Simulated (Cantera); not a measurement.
# Si + HBr (silicon etching in halogen gases)

A closed system holds: 1 mol Si, a varied amount of HBr, equilibrated at 1598.15 K and 100 Torr.

These are equilibrium values from Cantera (NASA tables, ideal gas, pure condensed phases), not measurements of a reactor. Candidate condensed phases: Br2, Si; 19 gas species. The tables' values for SiBr3, SiBr are old estimates; treat these amounts as uncertain. Equilibrium is a limit: real reactors are often held back by kinetics, nucleation or transport.

```json
[
 {"n(HBr) (mol)": "1", "log p HBr": "-1.52", "log p H2": "-1.28", "log p SiBr2": "-1.33", "log p SiBr4": "-2.93", "log p SiBr3": "-2.70", "log p Br": "-3.30", "log p SiHBr3": "-3.73", "log p SiBr": "-4.81", "n Si(s)": "0.630"},
 {"n(HBr) (mol)": "1.5", "log p HBr": "-1.52", "log p H2": "-1.28", "log p SiBr2": "-1.33", "log p SiBr4": "-2.93", "log p SiBr3": "-2.70", "log p Br": "-3.30", "log p SiHBr3": "-3.73", "log p SiBr": "-4.81", "n Si(s)": "0.446"},
 {"n(HBr) (mol)": "1.9", "log p HBr": "-1.52", "log p H2": "-1.28", "log p SiBr2": "-1.33", "log p SiBr4": "-2.93", "log p SiBr3": "-2.70", "log p Br": "-3.30", "log p SiHBr3": "-3.73", "log p SiBr": "-4.81", "n Si(s)": "0.298"},
 {"n(HBr) (mol)": "2.4", "log p HBr": "-1.52", "log p H2": "-1.28", "log p SiBr2": "-1.33", "log p SiBr4": "-2.93", "log p SiBr3": "-2.70", "log p Br": "-3.30", "log p SiHBr3": "-3.73", "log p SiBr": "-4.81", "n Si(s)": "0.113"},
 {"n(HBr) (mol)": "2.9", "log p HBr": "-1.44", "log p H2": "-1.30", "log p SiBr2": "-1.37", "log p SiBr4": "-2.79", "log p SiBr3": "-2.65", "log p Br": "-3.22", "log p SiHBr3": "-3.69", "log p SiBr": "-4.93", "n Si(s)": "0"},
 {"n(HBr) (mol)": "3.3", "log p HBr": "-1.34", "log p H2": "-1.34", "log p SiBr2": "-1.44", "log p SiBr4": "-2.62", "log p SiBr3": "-2.60", "log p Br": "-3.09", "log p SiHBr3": "-3.66", "log p SiBr": "-5.13", "n Si(s)": "0"},
 {"n(HBr) (mol)": "3.8", "log p HBr": "-1.26", "log p H2": "-1.39", "log p SiBr2": "-1.52", "log p SiBr4": "-2.50", "log p SiBr3": "-2.58", "log p Br": "-2.99", "log p SiHBr3": "-3.66", "log p SiBr": "-5.31", "n Si(s)": "0"},
 {"n(HBr) (mol)": "4.3", "log p HBr": "-1.21", "log p H2": "-1.42", "log p SiBr2": "-1.59", "log p SiBr4": "-2.42", "log p SiBr3": "-2.58", "log p Br": "-2.92", "log p SiHBr3": "-3.68", "log p SiBr": "-5.46", "n Si(s)": "0"},
 {"n(HBr) (mol)": "4.7", "log p HBr": "-1.17", "log p H2": "-1.45", "log p SiBr2": "-1.65", "log p SiBr4": "-2.39", "log p SiBr3": "-2.59", "log p Br": "-2.87", "log p SiHBr3": "-3.70", "log p SiBr": "-5.56", "n Si(s)": "0"},
 {"n(HBr) (mol)": "5.2", "log p HBr": "-1.14", "log p H2": "-1.48", "log p SiBr2": "-1.71", "log p SiBr4": "-2.35", "log p SiBr3": "-2.60", "log p Br": "-2.82", "log p SiHBr3": "-3.73", "log p SiBr": "-5.67", "n Si(s)": "0"},
 {"n(HBr) (mol)": "5.6", "log p HBr": "-1.12", "log p H2": "-1.50", "log p SiBr2": "-1.76", "log p SiBr4": "-2.34", "log p SiBr3": "-2.62", "log p Br": "-2.79", "log p SiHBr3": "-3.76", "log p SiBr": "-5.74", "n Si(s)": "0"},
 {"n(HBr) (mol)": "6.1", "log p HBr": "-1.10", "log p H2": "-1.53", "log p SiBr2": "-1.81", "log p SiBr4": "-2.32", "log p SiBr3": "-2.64", "log p Br": "-2.76", "log p SiHBr3": "-3.79", "log p SiBr": "-5.83", "n Si(s)": "0"}
]
```
log p: log10 of the partial pressure in bar; n: condensed amount in mol.

From 1 mol HBr to 2.4 mol HBr the condensed part is Si(s). From 2.9 mol HBr to 6.1 mol HBr nothing is condensed. The main Si-bearing gas is SiBr2 throughout.
